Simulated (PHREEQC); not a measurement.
PHREEQC input (ion-association model, wateq4f.dat):

```
SOLUTION_SPECIES
  2 NO3- + 12 H+ + 10 e- = N2 + 6 H2O  # shut off: nitrate stays nitrate
    -log_k -100
    -delta_h 0
    -analytic -100
SOLUTION 1
  temp 20
  units mol/kgw
  pH 7 charge
  As(5) 0.028
  Na 0.23
  Cl 0.0003
  Fe(3) 0.0001
SOLUTION 2
  temp 20
  units mol/kgw
  pH 7 charge
  N(5) 0.011
  Cl 0.00406
  Fe(3) 0.00092
  K 0.0013
END
SELECTED_OUTPUT 1
  -reset false
  -pH true
  -pe true
  -ionic_strength true
  -water true
  -totals As Cl Fe K N Na As(3) As(5) Fe(2) Fe(3)
    N(5) N(3) N(0) N(-3)
  -molalities H+ H3AsO4 Cl- Fe+2 K+ NO3- Na+ Fe+3 FeOH+2 FeOH+
    Fe(OH)3- FeCl+2 FeCl2+ FeCl3 NH3 O2 Fe(OH)2+ Fe(OH)3 Fe(OH)4- Fe(OH)2
    NH4+ OH- Fe2(OH)2+4 Fe3(OH)4+5 NO2- H2AsO3- HAsO3-2 AsO3-3 H4AsO3+ H2AsO4-
    HAsO4-2 AsO4-3 H3AsO3 FeCl+
  -equilibrium_phases Fe(OH)3(a) Scorodite Halite
PRINT
  -reset false
MIX 1
  1 1
  2 0
EQUILIBRIUM_PHASES 1
  Fe(OH)3(a) 0 0
  Scorodite 0 0
  Halite 0 0
  O2(g) -0.68 10
END
# ... the last block is repeated for the other 10 points of share of solution B
```

Selected output (columns that matter, 11 of 11 rows; share of solution B added in front):

```
share of solution B	pH	mu	As	Cl	Fe	K	N	Na	m_H+	m_Cl-	m_K+	m_NO3-	m_Na+	Fe(OH)3(a)
0	13.162	0.31359	0.028	0.0003	0.0001	0	0	0.23	8.7965e-14	0.0003	0	0	0.23	0
0.1	13.117	0.2823	0.0252	0.00067599	0.00013973	0.00013	0.0011	0.207	9.7146e-14	0.00067599	0.00013	0.0011	0.207	4.227e-05
0.2	13.066	0.25102	0.022399	0.001052	0.00012311	0.00025999	0.0021999	0.18399	1.0867e-13	0.001052	0.00025999	0.0021999	0.18399	0.00014088
0.3	13.007	0.21974	0.019599	0.0014279	0.00010639	0.00038998	0.0032998	0.16099	1.2368e-13	0.0014279	0.00038998	0.0032998	0.16099	0.0002396
0.4	12.938	0.18844	0.016799	0.0018039	8.9557e-05	0.00051996	0.0043997	0.13799	1.4414e-13	0.0018039	0.00051996	0.0043997	0.13799	0.00033844
0.5	12.852	0.15714	0.013999	0.0021798	7.2592e-05	0.00064994	0.0054995	0.11499	1.7383e-13	0.0021798	0.00064994	0.0054995	0.11499	0.0004374
0.6	12.743	0.12582	0.011199	0.0025557	5.5481e-05	0.00077991	0.0065992	0.091989	2.2121e-13	0.0025557	0.00077991	0.0065992	0.091989	0.00053651
0.7	12.59	0.094466	0.0083989	0.0029316	3.821e-05	0.00090988	0.0076989	0.068991	3.1005e-13	0.0029316	0.00090988	0.0076989	0.068991	0.00063578
0.8	12.338	0.062994	0.0055991	0.0033075	2.0783e-05	0.0010398	0.0087986	0.045993	5.4314e-13	0.0033075	0.0010398	0.0087986	0.045993	0.00073521
0.9	11.599	0.030543	0.0027995	0.0036834	3.6284e-06	0.0011698	0.0098984	0.022996	2.879e-12	0.0036834	0.0011698	0.0098984	0.022996	0.00083437
1	1.9983	0.017301	0	0.00406	0.00092	0.0013	0.011	0	0.011212	0.0040216	0.0013	0.011	0	0
```

The database's scorodite may be far more soluble than the real mineral, and it has no iron arsenate complexes; the constant wasn't checked at its source.
